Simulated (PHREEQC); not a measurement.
PHREEQC input (ion-association model, wateq4f.dat):

```
SOLUTION_SPECIES
  PO4-3 + 3H+ = H3PO4  # constants of phreeqc.dat
    -log_k 21.721
    -delta_h -10.1 kJ
SOLUTION 1
  temp 25
  units mol/kgw
  pH 7 charge
  N(5) 0.114
  Cu(2) 0.057
  B 0.001
  F 0.004
  Cl 6.5e-05
  Na 0.003065
  P 0.003
END
```

Output:

```
Initial solution 1.

-----------------------------Solution composition------------------------------

	Elements           Molality       Moles

	B                 1.000e-03   1.000e-03
	Cl                6.500e-05   6.500e-05
	Cu(2)             5.700e-02   5.700e-02
	F                 4.000e-03   4.000e-03
	N(5)              1.140e-01   1.140e-01
	Na                3.065e-03   3.065e-03
	P                 3.000e-03   3.000e-03

----------------------------Description of solution----------------------------

                                       pH  =   2.919      Charge balance
                                       pe  =   4.000
                        Activity of water  =   0.997
                 Ionic strength (mol/kgw)  =   1.748e-01
                       Mass of water (kg)  =   1.000e+00
                 Total alkalinity (eq/kg)  =  -4.000e-03
                       Temperature (°C)  =  25.00
                  Electrical balance (eq)  =  -8.398e-13
 Percent error, 100*(Cat-|An|)/(Cat+|An|)  =  -0.00
                               Iterations  =  14
                                  Total H  = 1.110241e+02
                                  Total O  = 5.586254e+01

----------------------------Distribution of species----------------------------

                                               Log       Log       Log    mole V
   Species          Molality    Activity  Molality  Activity     Gamma  cm³/mol

   H+              1.500e-03   1.204e-03    -2.824    -2.919    -0.095      0.00
   OH-             1.154e-11   8.287e-12   -10.938   -11.082    -0.144     (0)
   H2O             5.551e+01   9.969e-01     1.744    -0.001     0.000     18.07
B             1.000e-03
   H3BO3           7.309e-04   7.609e-04    -3.136    -3.119     0.017     (0)
   BF4-            1.842e-04   1.278e-04    -3.735    -3.893    -0.159     (0)
   BF3OH-          4.452e-05   3.089e-05    -4.351    -4.510    -0.159     (0)
   BF2(OH)2-       3.997e-05   2.773e-05    -4.398    -4.557    -0.159     (0)
   BF(OH)3-        3.671e-07   2.547e-07    -6.435    -6.594    -0.159     (0)
   H2BO3-          5.240e-10   3.636e-10    -9.281    -9.439    -0.159     (0)
Cl            6.500e-05
   Cl-             6.182e-05   4.464e-05    -4.209    -4.350    -0.141     (0)
   CuCl+           3.181e-06   2.317e-06    -5.497    -5.635    -0.138     (0)
   CuCl2           5.336e-11   5.556e-11   -10.273   -10.255     0.017     (0)
   CuCl3-          1.208e-17   8.800e-18   -16.918   -17.056    -0.138     (0)
   CuCl4-2         6.308e-24   1.969e-24   -23.200   -23.706    -0.506     (0)
Cu(2)         5.700e-02
   Cu+2            5.660e-02   1.929e-02    -1.247    -1.715    -0.468     (0)
   CuF+            3.923e-04   2.951e-04    -3.406    -3.530    -0.124     (0)
   CuCl+           3.181e-06   2.317e-06    -5.497    -5.635    -0.138     (0)
   CuOH+           2.192e-07   1.596e-07    -6.659    -6.797    -0.138     (0)
   Cu2(OH)2+2      3.482e-08   1.115e-08    -7.458    -7.953    -0.494     (0)
   Cu(OH)2         2.652e-10   2.761e-10    -9.576    -9.559     0.017     (0)
   CuCl2           5.336e-11   5.556e-11   -10.273   -10.255     0.017     (0)
   CuCl3-          1.208e-17   8.800e-18   -16.918   -17.056    -0.138     (0)
   Cu(OH)3-        1.831e-20   1.377e-20   -19.737   -19.861    -0.124     (0)
   CuCl4-2         6.308e-24   1.969e-24   -23.200   -23.706    -0.506     (0)
   Cu(OH)4-2       7.102e-30   2.275e-30   -29.149   -29.643    -0.494     (0)
F             4.000e-03
   HF              1.459e-03   1.519e-03    -2.836    -2.818     0.017     (0)
   F-              1.172e-03   8.410e-04    -2.931    -3.075    -0.144     (0)
   CuF+            3.923e-04   2.951e-04    -3.406    -3.530    -0.124     (0)
   BF4-            1.842e-04   1.278e-04    -3.735    -3.893    -0.159     (0)
   BF3OH-          4.452e-05   3.089e-05    -4.351    -4.510    -0.159     (0)
   BF2(OH)2-       3.997e-05   2.773e-05    -4.398    -4.557    -0.159     (0)
   HF2-            6.828e-06   4.901e-06    -5.166    -5.310    -0.144     (0)
   H2F2            5.775e-06   6.012e-06    -5.238    -5.221     0.017     (0)
   NaF             1.069e-06   1.113e-06    -5.971    -5.953     0.017     (0)
   BF(OH)3-        3.671e-07   2.547e-07    -6.435    -6.594    -0.159     (0)
H(0)          1.973e-17
   H2              9.863e-18   1.027e-17   -17.006   -16.989     0.017     (0)
N(5)          1.140e-01
   NO3-            1.140e-01   8.052e-02    -0.943    -1.094    -0.151     (0)
Na            3.065e-03
   Na+             3.064e-03   2.300e-03    -2.514    -2.638    -0.125     (0)
   NaF             1.069e-06   1.113e-06    -5.971    -5.953     0.017     (0)
   NaHPO4-         6.146e-10   4.636e-10    -9.211    -9.334    -0.122     (0)
O(0)          0.000e+00
   O2              0.000e+00   0.000e+00   -58.423   -58.406     0.017     (0)
P             3.000e-03
   H2PO4-          2.658e-03   2.005e-03    -2.575    -2.698    -0.122     (0)
   H3PO4           3.415e-04   3.555e-04    -3.467    -3.449     0.017     (0)
   HPO4-2          3.312e-07   1.034e-07    -6.480    -6.986    -0.506     (0)
   NaHPO4-         6.146e-10   4.636e-10    -9.211    -9.334    -0.122     (0)
   PO4-3           5.314e-16   3.870e-17   -15.275   -16.412    -1.138     (0)

------------------------------Saturation indices-------------------------------

  Phase               SI** log IAP   log K(298 K,   1 atm)

  Atacamite        -6.37      0.97    7.34  Cu2(OH)3Cl
  Cu(OH)2          -4.52      4.12    8.64  Cu(OH)2
  Cu2(OH)3NO3      -5.01      4.23    9.24  Cu2(OH)3NO3
  Cu3(PO4)2        -1.12    -37.97  -36.85  Cu3(PO4)2
  Cu3(PO4)2:3H2O   -2.85    -37.97  -35.12  Cu3(PO4)2:3H2O
  CuF2             -7.25     -7.87   -0.62  CuF2
  CuF2:2H2O        -3.32     -7.87   -4.55  CuF2:2H2O
  H2(g)           -13.84    -16.99   -3.15  H2
  H2O(g)           -1.51     -0.00    1.51  H2O
  Halite           -8.57     -6.99    1.58  NaCl
  Melanothallite  -14.15    -10.42    3.73  CuCl2
  O2(g)           -55.51    -58.41   -2.89  O2
  Tenorite         -3.50      4.12    7.62  CuO

**For a gas, SI = log10(fugacity). Fugacity = pressure * phi / 1 atm.
  For ideal gases, phi = 1.
```

This is a speciation only: nothing precipitates in the calculation. H3PO4, which wateq4f.dat lacks, is added to it with the constant of phreeqc.dat. Real BF4- forms and hydrolyses slowly; the run takes it at equilibrium. The database has no phosphate complexes of Cu. Rows of some solids may be left out of the saturation table. The pe isn't typed and stays at its default of 4, so the indices of metals, sulfur and redox gases mean little.
